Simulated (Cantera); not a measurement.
An adiabatic, constant-pressure homogeneous reactor starts with CO : H₂ : CH₄ : O₂ : N₂ = 1 : 0.13 : 0.033 : 0.574 : 2.16 (molar parts), at 1650 K and 0.345 atm. Integrator tolerance rtol = 1e-08.

Detailed kinetics in Cantera: GRI-Mech 3.0 (53 species, 325 reactions).

Task: What does this change do: 0.37 parts CO2 added?

Result: 
```json
[
 {"quantity": "time of steepest temperature rise", "before": "54.8 µs", "after": "60.6 µs"},
 {"quantity": "temperature at 0.900 s", "before": "2729 K", "after": "2626 K"},
 {"quantity": "equilibrium temperature", "before": "2729 K", "after": "2626 K"},
 {"quantity": "x(CO) at 0.900 s", "before": "0.137 (gas-phase equilibrium 0.137)", "after": "0.129 (gas-phase equilibrium 0.129)"},
 {"quantity": "x(H₂) at 0.900 s", "before": "0.00517 (gas-phase equilibrium 0.00517)", "after": "0.00339 (gas-phase equilibrium 0.00339)"},
 {"quantity": "x(CH₄) at 0.900 s", "before": "<1e-12 (gas-phase equilibrium <1e-12)", "after": "<1e-12 (gas-phase equilibrium <1e-12)"},
 {"quantity": "x(H₂O₂) at 0.900 s", "before": "4.92e-8 (gas-phase equilibrium 4.92e-8)", "after": "4.11e-8 (gas-phase equilibrium 4.11e-8)"},
 {"quantity": "x(CH₂O) at 0.900 s", "before": "9.97e-11 (gas-phase equilibrium 9.97e-11)", "after": "6.14e-11 (gas-phase equilibrium 6.14e-11)"},
 {"quantity": "x(C₂H₂) at 0.900 s", "before": "<1e-12 (gas-phase equilibrium <1e-12)", "after": "<1e-12 (gas-phase equilibrium <1e-12)"}
]
```
